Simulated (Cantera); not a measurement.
An adiabatic, constant-pressure homogeneous reactor starts with C₂H₄ : O₂ : N₂ = 1 : 3.12 : 11.8 (molar parts), equivalence ratio 0.96, at 1275 K and 0.355 atm. Integrator tolerance rtol = 1e-08.

Cantera simulation using GRI-Mech 3.0 (53 species, 325 reactions); the numbers are that mechanism's predictions, not measurements. GRI-Mech 3.0 was tuned for natural gas; its chemistry of ethylene as a main component is partial and can be far from experiment.

### Question
What does this change do: 0.34 parts H2 added?

### Answer
| quantity | before | after |
|---|---|---|
| time of steepest temperature rise | 0.290 ms | 0.186 ms |
| temperature at 0.700 s | 2649 K | 2667 K |
| equilibrium temperature | 2649 K | 2667 K |
| x(C₂H₄) at 0.700 s | <1e-12 (gas-phase equilibrium <1e-12) | <1e-12 (gas-phase equilibrium <1e-12) |
| x(O₂) at 0.700 s | 0.0278 (gas-phase equilibrium 0.0278) | 0.0226 (gas-phase equilibrium 0.0226) |
| x(CO) at 0.700 s | 0.0525 (gas-phase equilibrium 0.0525) | 0.0570 (gas-phase equilibrium 0.0570) |
| x(H₂) at 0.700 s | 0.0113 (gas-phase equilibrium 0.0113) | 0.0153 (gas-phase equilibrium 0.0153) |
| x(NO₂) at 0.700 s | 1.70e-6 (gas-phase equilibrium 1.70e-6) | 1.39e-6 (gas-phase equilibrium 1.39e-6) |
| x(NO) at 0.700 s | 0.0101 (gas-phase equilibrium 0.0101) | 0.00933 (gas-phase equilibrium 0.00933) |
| x(OH) at 0.700 s | 0.0171 (gas-phase equilibrium 0.0171) | 0.0182 (gas-phase equilibrium 0.0182) |

### Question
What does this change do: initial temperature 1275 to 1750 K?

### Answer
```
quantity                                                            before                                    after
---------------------------------  ---------------------------------------  ---------------------------------------
time of steepest temperature rise                                 0.290 ms                                  40.9 µs
temperature at 0.700 s                                              2649 K                                   2791 K
equilibrium temperature                                             2649 K                                   2791 K
x(C₂H₄) at 0.700 s                   <1e-12 (gas-phase equilibrium <1e-12)    <1e-12 (gas-phase equilibrium <1e-12)
x(O₂) at 0.700 s                     0.0278 (gas-phase equilibrium 0.0278)    0.0324 (gas-phase equilibrium 0.0324)
x(CO) at 0.700 s                     0.0525 (gas-phase equilibrium 0.0525)    0.0674 (gas-phase equilibrium 0.0674)
x(H₂) at 0.700 s                     0.0113 (gas-phase equilibrium 0.0113)    0.0159 (gas-phase equilibrium 0.0159)
x(NO₂) at 0.700 s                  1.70e-6 (gas-phase equilibrium 1.70e-6)  2.13e-6 (gas-phase equilibrium 2.13e-6)
x(NO) at 0.700 s                     0.0101 (gas-phase equilibrium 0.0101)    0.0133 (gas-phase equilibrium 0.0133)
x(OH) at 0.700 s                     0.0171 (gas-phase equilibrium 0.0171)    0.0238 (gas-phase equilibrium 0.0238)
```
